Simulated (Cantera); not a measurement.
What does this Cantera script print?

```python
import numpy as np
import cantera as ct

gas_names = """
    NF3 F2 AL
""".split()
cond_names = """
    AL(cr) AL(L) ALN(s)
""".split()


# ... load() reads the species with a 1 bar reference pressure and builds the phases ...
species = {s.name: s for s in load("nasa_gas.yaml", gas_names) + load("nasa_condensed.yaml", cond_names)}
# Each term lists the table entries of one substance; the one whose range holds T is used.
reactions = {
    '2 NF3(g) + 2 Al = 3 F2(g) + 2 AlN':
        [(-2, ['NF3']), (-2, ['AL(cr)', 'AL(L)']), (3, ['F2']), (2, ['ALN(s)'])],
    '2 NF3(g) + 2 Al(g) = 3 F2(g) + 2 AlN':
        [(-2, ['NF3']), (-2, ['AL']), (3, ['F2']), (2, ['ALN(s)'])],
}


def pick(names, T):
    return next(species[n] for n in names if species[n].thermo.min_temp <= T <= species[n].thermo.max_temp)


results = []
for label, terms in reactions.items():
    print(label)
    print("     T/K   dH/kJ  dS/(J/K)   dG/kJ   log10 K")
    for T in [600, 650, 700, 750, 800]:
        used = [(nu, pick(names, T)) for nu, names in terms]
        dH = sum(nu * s.thermo.h(T) for nu, s in used) / 1e6
        dS = sum(nu * s.thermo.s(T) for nu, s in used) / 1e3
        dG = dH - T * dS / 1e3
        logK = -dG * 1e6 / (ct.gas_constant * T * np.log(10))
        results.append((label, T, dH, dS, dG, logK, [s.name for _, s in used]))
        print(f"{T:8g} {dH:8.1f} {dS:8.1f} {dG:8.1f} {logK:8.2f}")
```

Result:

```
2 NF3(g) + 2 Al = 3 F2(g) + 2 AlN
     T/K   dH/kJ  dS/(J/K)   dG/kJ   log10 K
     600   -374.0     67.3   -414.4    36.08
     650   -374.4     66.6   -417.8    33.57
     700   -374.9     65.9   -421.1    31.42
     750   -375.5     65.1   -424.4    29.55
     800   -376.2     64.3   -427.6    27.92
2 NF3(g) + 2 Al(g) = 3 F2(g) + 2 AlN
     T/K   dH/kJ  dS/(J/K)   dG/kJ   log10 K
     600  -1030.3   -198.2   -911.3    79.34
     650  -1030.0   -197.7   -901.5    72.44
     700  -1029.6   -197.2   -891.6    66.53
     750  -1029.3   -196.8   -881.7    61.41
     800  -1029.0   -196.4   -871.9    56.93
```

Source: NASA polynomial tables (part measured, part estimated), evaluated in Cantera. Condensed species are held in their standard states even where they would react or evaporate.
